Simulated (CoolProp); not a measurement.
A single-stage vapour-compression cycle with the fluid: evaporating at 280.15 K (dew point), condensing at 336.15 K (bubble point), superheat 10 K, subcooling 0 K, compressor efficiency 0.8, no pressure losses. The same conditions are run with several fluids, on thermodynamics alone (safety and materials aside).

Model: reference Helmholtz-energy equation of state of each fluid (CF3OCH3 (HFE-143m): Akasaka 2012; n-perfluorohexane: Gao 2022; neopentane: Lemmon 2006; propane: Lemmon 2009; diethyl ether: Thol 2014; R1234yf: Lemmon 2022), in CoolProp.

**Question.** Rank CF3OCH3 (HFE-143m), n-perfluorohexane, neopentane, propane, diethyl ether, R1234yf by cooling COP, highest first.

**Answer.** diethyl ether (3.15), neopentane (2.92), CF3OCH3 (HFE-143m) (2.76), propane (2.68), R1234yf (2.52), n-perfluorohexane (2.38)

```
fluid               pressure ratio  discharge temperature (K)  refrigerating effect (kJ/kg)  volumetric capacity (kJ/m³)
------------------  --------------  -------------------------  ----------------------------  ---------------------------
CF3OCH3 (HFE-143m)            4.68                      352.4                           117                         1750
n-perfluorohexane             9.82                      336.2                          46.1                         81.8
neopentane                    5.37                      336.8                           201                          577
propane                       3.85                      356.8                           223                         2680
diethyl ether                 7.42                      344.9                           264                          282
R1234yf                       4.41                      346.9                          86.9                         1820
```

The compression ends wet for: n-perfluorohexane.
